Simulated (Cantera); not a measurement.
## Dilute partial oxidation

A perfectly stirred reactor is fed with C2H6 : O2 : N2 = 0.0048 : 0.013 : 1 (molar parts), equivalence ratio 1.3, at 3.20 bar; it is held at 925 K, and followed from long to short residence time.

Computed with Cantera and GRI-Mech 3.0 (53 species, 325 reactions).

```json
[
 {"τ (s)": "6.9", "x C2H6": "0.000177", "x O2": "0.00106", "x O": "1.50e-9", "x CH3": "7.76e-8", "x C2H": "<1e-12"},
 {"τ (s)": "2.8", "x C2H6": "0.000240", "x O2": "0.00185", "x O": "2.73e-9", "x CH3": "8.54e-8", "x C2H": "<1e-12"},
 {"τ (s)": "1.1", "x C2H6": "0.000373", "x O2": "0.00334", "x O": "4.28e-9", "x CH3": "8.83e-8", "x C2H": "<1e-12"},
 {"τ (s)": "0.46", "x C2H6": "0.000670", "x O2": "0.00569", "x O": "5.11e-9", "x CH3": "8.15e-8", "x C2H": "<1e-12"},
 {"τ (s)": "0.19", "x C2H6": "0.00472", "x O2": "0.0128", "x O": "<1e-12", "x CH3": "4.41e-10", "x C2H": "<1e-12"},
 {"τ (s)": "0.077", "x C2H6": "0.00472", "x O2": "0.0128", "x O": "<1e-12", "x CH3": "4.71e-10", "x C2H": "<1e-12"},
 {"τ (s)": "0.031", "x C2H6": "0.00472", "x O2": "0.0128", "x O": "<1e-12", "x CH3": "4.73e-10", "x C2H": "<1e-12"},
 {"τ (s)": "0.013", "x C2H6": "0.00472", "x O2": "0.0128", "x O": "<1e-12", "x CH3": "4.49e-10", "x C2H": "<1e-12"},
 {"τ (s)": "0.0052", "x C2H6": "0.00472", "x O2": "0.0128", "x O": "<1e-12", "x CH3": "3.87e-10", "x C2H": "<1e-12"},
 {"τ (s)": "0.0021", "x C2H6": "0.00472", "x O2": "0.0128", "x O": "<1e-12", "x CH3": "2.87e-10", "x C2H": "<1e-12"},
 {"τ (s)": "0.00086", "x C2H6": "0.00472", "x O2": "0.0128", "x O": "<1e-12", "x CH3": "1.76e-10", "x C2H": "<1e-12"}
]
```
x: mole fraction; the columns are a selection and need not sum to one.
